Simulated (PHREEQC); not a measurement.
Part of a PHREEQC output (ion-association model, phreeqc.dat) (species under 1e-09 mol/kgw left out):

```
Initial solution 1.

-----------------------------Solution composition------------------------------

	Elements           Molality       Moles

	Br                3.620e-05   3.620e-05
	Ca                5.920e-03   5.920e-03
	Cl                5.410e-04   5.410e-04
	K                 1.450e-03   1.450e-03
	Mg                1.510e-03   1.510e-03
	Na                9.510e-04   9.510e-04
	O(0)              3.250e-05   3.250e-05
	S(6)              8.190e-03   8.190e-03

----------------------------Description of solution----------------------------

                                       pH  =   3.260
                                       pe  =  11.200
    Specific Conductance (µS/cm,  25°C)  = 1685
                        Density (g/cm³)  =   0.99817
                               Volume (L)  =   1.00300
                        Activity of water  =   1.000
                 Ionic strength (mol/kgw)  =   2.491e-02
                       Mass of water (kg)  =   1.000e+00
                 Total alkalinity (eq/kg)  =  -8.364e-04
                       Temperature (°C)  =  25.00
                  Electrical balance (eq)  =   1.140e-03
 Percent error, 100*(Cat-|An|)/(Cat+|An|)  =   4.25
                               Iterations  =   4
                                  Total H  = 1.110133e+02
                                  Total O  = 5.553901e+01

---------------------------------Redox couples---------------------------------

	Redox couple             pe  Eh (volts)

	O(-2)/O(0)          17.0634      1.0094

----------------------------Distribution of species----------------------------

                                               Log       Log       Log    mole V
   Species          Molality    Activity  Molality  Activity     Gamma  cm³/mol

   H+              6.236e-04   5.495e-04    -3.205    -3.260    -0.055      0.00
   H2O             5.551e+01   9.997e-01     1.744    -0.000     0.000     18.07
Br            3.620e-05
   Br-             3.620e-05   3.084e-05    -4.441    -4.511    -0.070     24.68
Ca            5.920e-03
   Ca+2            4.449e-03   2.493e-03    -2.352    -2.603    -0.252    -17.77
   CaSO4           1.465e-03   1.473e-03    -2.834    -2.832     0.002      7.50
   CaHSO4+         6.192e-06   5.322e-06    -5.208    -5.274    -0.066     (0)
Cl            5.410e-04
   Cl-             5.410e-04   4.633e-04    -3.267    -3.334    -0.067     18.19
K             1.450e-03
   K+              1.417e-03   1.213e-03    -2.849    -2.916    -0.068      9.12
   KSO4-           3.273e-05   2.832e-05    -4.485    -4.548    -0.063     34.22
Mg            1.510e-03
   Mg+2            1.048e-03   5.957e-04    -2.979    -3.225    -0.246    -21.46
   MgSO4           4.615e-04   4.642e-04    -3.336    -3.333     0.002      5.84
Na            9.510e-04
   Na+             9.355e-04   8.066e-04    -3.029    -3.093    -0.064     -1.30
   NaSO4-          1.553e-05   1.344e-05    -4.809    -4.872    -0.063     14.84
O(0)          3.250e-05
   O2              1.625e-05   1.634e-05    -4.789    -4.787     0.002     30.40
S(6)          8.190e-03
   SO4-2           6.002e-03   3.324e-03    -2.222    -2.478    -0.257     14.99
   CaSO4           1.465e-03   1.473e-03    -2.834    -2.832     0.002      7.50
   MgSO4           4.615e-04   4.642e-04    -3.336    -3.333     0.002      5.84
   HSO4-           2.066e-04   1.776e-04    -3.685    -3.751    -0.066     40.39
   KSO4-           3.273e-05   2.832e-05    -4.485    -4.548    -0.063     34.22
   NaSO4-          1.553e-05   1.344e-05    -4.809    -4.872    -0.063     14.84
   CaHSO4+         6.192e-06   5.322e-06    -5.208    -5.274    -0.066     (0)

------------------------------Saturation indices-------------------------------

  Phase               SI** log IAP   log K(298 K,   1 atm)

  Gypsum           -0.50     -5.08   -4.58  CaSO4:2H2O
  H2(g)           -28.97    -32.07   -3.10  H2
  H2O(g)           -1.50     -0.00    1.50  H2O
  Halite           -8.00     -6.43    1.57  NaCl
  O2(g)            -1.89     -4.79   -2.89  O2
  Sylvite          -7.15     -6.25    0.90  KCl

**For a gas, SI = log10(fugacity). Fugacity = pressure * phi / 1 atm.
  For ideal gases, phi = 1.
```

Problem. What share of the K does its main species hold, and what mean charge does dissolved K carry?

Solution. K+ holds 98 % of the K; over all its species the charge per K is 0.95.

No solid was allowed to form. Rows of some solids may be left out of the saturation table.
